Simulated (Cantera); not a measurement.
What does this Cantera script print?

```python
import numpy as np
import cantera as ct

gas_names = """
    Br Br2 H HBr H2 Si SiBr SiBr2 SiBr3 SiBr4 SiH SiHBr3 SiH2 SiH2Br2 SiH3 SiH3Br SiH4 Si2 Si3
""".split()
cond_names = """
    Br2(cr) Br2(L) Si(cr) Si(L)
""".split()


# ... load() reads the species with a 1 bar reference pressure and builds the phases ...
atoms = {
    'Si': {'Si': 1},
    'HBr': {'H': 1, 'Br': 1},
    'H2': {'H': 2},
}
top_T = {}  # K; cautious upper limits of use, not melting points


# ... equilibrate(T, P, feed) seeds the gas with the atoms and calls Mixture.equilibrate('TP', solver="vcs", rtol=1e-11, max_steps=5000) ...
results = []
feed = {'Si': 1, 'HBr': 4.5, 'H2': 1}  # mol
P = 8100  # Pa
for T in [950, 1000, 1050, 1100, 1150, 1200, 1250, 1300, 1350]:
    mix = equilibrate(T, P, feed)
    results.append((T, P, feed, dict(zip(mix.species_names, mix.species_moles))))

top = {s: max(r[3][s] / sum(r[3][g] for g in gas_names) for r in results) for s in gas_names}
cols = sorted((s for s in top if top[s] > 1e-06), key=lambda s: -top[s])[:6]
seen = [c for c in cond_names if any(r[3].get(c, 0) > 1e-12 for r in results)]
print("log10 of partial pressures in bar; condensed amounts in mol")
print(f"{'T/K':>10s}" + "".join(f"{s[:9]:>10s}" for s in cols + seen))
for T, P, feed, n in results:
    ng = sum(n[g] for g in gas_names)
    print(f"{T:10.4g}" + "".join(f"{np.log10(max(n[s] / ng * P / 1e5, 1e-99)):10.3f}" for s in cols)
          + "".join(f"{n.get(c, 0):10.4g}" for c in seen))
```

It prints:

```
log10 of partial pressures in bar; condensed amounts in mol
       T/K        H2       HBr     SiBr4     SiBr2     SiBr3    SiHBr3
       950    -1.270    -2.032    -1.752    -5.267    -4.793    -3.571
      1000    -1.272    -2.022    -1.757    -4.526    -4.337    -3.396
      1050    -1.275    -2.003    -1.766    -3.883    -3.940    -3.254
      1100    -1.281    -1.967    -1.783    -3.352    -3.611    -3.157
      1150    -1.293    -1.907    -1.814    -2.942    -3.355    -3.117
      1200    -1.311    -1.831    -1.864    -2.639    -3.168    -3.130
      1250    -1.336    -1.750    -1.935    -2.417    -3.037    -3.187
      1300    -1.365    -1.674    -2.029    -2.251    -2.950    -3.276
      1350    -1.397    -1.608    -2.151    -2.127    -2.901    -3.393
```

Method: chemical equilibrium by Gibbs-energy minimisation in Cantera with the NASA 1993 tables (ideal gas, pure condensed phases). The tables' values for SiBr3 are old estimates; treat these amounts as uncertain.
